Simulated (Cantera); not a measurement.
A closed system holds: 1 mol (CH3)2SiCl2, a varied amount of H2, 0.066 mol C3H8, equilibrated at 0.0980 bar.

Method: chemical equilibrium by Gibbs-energy minimisation in Cantera with the NASA 1993 tables (ideal gas, pure condensed phases). Candidate condensed phases: C, C6H6, C7H8, C8H18, Si, SiC; 109 gas species. The feed counts by its element totals alone. The tables' values for SiCl3 are old estimates. The numbers say what is thermodynamically allowed, not how fast it happens.

Stable condensed phases, one row left out:

```
T in °C \ n(H2) in mol
         7.4  12  20  32  52  86 140 230 370 610 990
   2325    A   B   B   B   B   C   C   C   C   C   C
   2275    A   A   A   B   B   C   C   C   C   C   C
   2225    A   A   A   A   B   C   C   C   C   C   C
   2175    A   A   A   A   A   B   C   C   C   C   C
   2125    A   A   A   A   A   A   D   C   C   C   C
   2025    A   A   A   A   A   A   A   D   D   C   C
   1975    A   A   A   A   A   A   A   D   D   D   C
   1925    A   A   A   A   A   A   A   A   D   D   D
   1875    A   A   A   A   A   A   A   A   D   D   D
   1825    A   A   A   A   A   A   A   A   A   D   D
   1775    A   A   A   A   A   A   A   A   A   D   D
```

A: C + SiC; B: C; C: gas only; D: SiC.

Problem. Give the row for 2075 °C.

Solution. 7.4: C + SiC; 12: C + SiC; 20: C + SiC; 32: C + SiC; 52: C + SiC; 86: C + SiC; 140: C + SiC; 230: SiC; 370: gas only; 610: gas only; 990: gas only.
